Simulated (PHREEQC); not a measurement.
Synthetic water in mg/L, 25 °C, pH 6.27, pe 12.8: Na 163; K 27.6; Ca 417; Mg 56; Cl 580; S(6) as SO4 417; Alkalinity as HCO3 523; Si as SiO2 1.31; B 0.0489; Ba 0.531; Sr 4.67.

Valence states are taken as typed.

Computed with PHREEQC (ion-association model, phreeqc.dat).

This is a speciation only: nothing precipitates in the calculation.

Q: Estimate the ionic strength, charge-balance error.

A: ionic strength 0.0439 mol/kgw; charge-balance error -0.5 %.

Q: In which forms is Ca present?

A: Ca+2 85 %, CaSO4 10 %, CaHCO3+ 4.3 % of the Ca.

Saturation is exceeded, for instance for Barite; the values hold only as long as no solid forms. Complexes and solids missing from the database can't appear.
